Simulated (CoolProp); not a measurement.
A single-stage vapour-compression cycle with the fluid: evaporating at 201.15 K (dew point), condensing at 260.15 K (bubble point), superheat 10 K, subcooling 2 K, compressor efficiency 0.6, no pressure losses. The same conditions are run with several fluids, on thermodynamics alone (safety and materials aside).

The numbers come from the reference Helmholtz-energy equation of state of each fluid (CHF3 (R23): Penoncello 2003; R115: Lemmon 2016; R22: Kamei 1995; C3F8 (R218): Lemmon 2006; R143a: Lemmon and Jacobsen 2000; R13: Platzer 1990) in CoolProp. The equations of Platzer and Polt are older, rougher fits.

### Question
Rank CHF3 (R23), R115, R22, C3F8 (R218), R143a, R13 by cooling COP, highest first.

### Answer
R22 (1.60), R143a (1.59), R115 (1.55), R13 (1.45), CHF3 (R23) (1.44), C3F8 (R218) (1.43)

```
fluid        pressure ratio  discharge temperature (K)  refrigerating effect (kJ/kg)  volumetric capacity (kJ/m³)
-----------  --------------  -------------------------  ----------------------------  ---------------------------
CHF3 (R23)             9.87                      372.5                           160                         1170
R115                   16.2                      303.3                          89.7                          141
R22                    17.7                      399.9                           195                          175
C3F8 (R218)            18.1                      283.4                          68.5                          109
R143a                  15.3                      339.5                           174                          224
R13                    8.55                      328.6                          93.7                          956
```
